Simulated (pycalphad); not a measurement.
An equivalent pycalphad script:

```python
from pycalphad import Database, equilibrium, calculate, variables as v
import numpy as np
db = Database('COST507.tdb')
comps = ['AL', 'SI', 'C', 'VA']
phases = ['AL4C3', 'AL4SIC4', 'AL8SIC7', 'CSI', 'DIAMOND_A4', 'FCC_A1', 'GRAPHITE', 'LIQUID']
eq = equilibrium(db, comps, phases, {v.X('SI'): 0.0458, v.X('C'): 0.0127, v.T: np.arange(1850, 499, -40), v.P: 101325, v.N: 1}, output=['HM', 'SM'])
```

Source of the numbers: pycalphad with the COST 507 light-alloy database (1999); pressure 1 atm. The database dates from 1999; later assessments differ in places, in temperatures and in the compounds included. Phase fractions are per mole of atoms.

Results at three of the temperatures:

```
T = 1730.00 K, P = 101325 Pa, N = 1 mol of atoms
G = -104712 J/mol, H = 53998 J/mol, S = 91.74 J/(mol K)  (SER reference)
chemical potentials (J/mol): Al -104087, Si -127860, C -67598
phase             fraction      x(Al)      x(Si)       x(C)
LIQUID              0.9741     0.9514     0.0470     0.0016
AL4C3               0.0259     0.5691     0.0023     0.4286
```

```
T = 1170.00 K, P = 101325 Pa, N = 1 mol of atoms
G = -56672 J/mol, H = 35934 J/mol, S = 79.15 J/(mol K)  (SER reference)
chemical potentials (J/mol): Al -56094, Si -65139, C -68968
phase             fraction      x(Al)      x(Si)       x(C)
LIQUID              0.9710     0.9547     0.0453   3.88e-07
AL8SIC7             0.0290     0.5000     0.0625     0.4375
```

```
T = 610.00 K, P = 101325 Pa, N = 1 mol of atoms
G = -20847 J/mol, H = 7184 J/mol, S = 45.95 J/(mol K)  (SER reference)
chemical potentials (J/mol): Al -20463, Si -14194, C -73295
phase             fraction      x(Al)      x(Si)       x(C)
FCC_A1              0.9280     0.9990     0.0010      1e-14
DIAMOND_A4          0.0430   1.66e-09     1.0000      1e-14
AL8SIC7             0.0290     0.5000     0.0625     0.4375
```

Changes of the phase set, refined by bisection:

```tsv
T (K)	phases above	phases below
1264.6	AL4C3 + LIQUID	AL4C3 + AL8SIC7 + LIQUID
1252.5	AL4C3 + AL8SIC7 + LIQUID	AL8SIC7 + LIQUID
904.7	AL8SIC7 + LIQUID	AL8SIC7 + FCC_A1 + LIQUID
877.7	AL8SIC7 + FCC_A1 + LIQUID	AL4SIC4 + FCC_A1 + LIQUID
850.1	AL4SIC4 + FCC_A1 + LIQUID	AL4SIC4 + DIAMOND_A4 + FCC_A1
698 ± 1	AL4SIC4 + DIAMOND_A4 + FCC_A1	AL8SIC7 + DIAMOND_A4 + FCC_A1
```

Database names, with the compositions (at.%) that they take in these runs: AL4C3: Al 57 C 43; AL8SIC7: Al 50 C 44 Si 6; AL4SIC4: Al 44 C 44 Si 11. FCC_A1 is fcc; DIAMOND_A4 is diamond (Si).
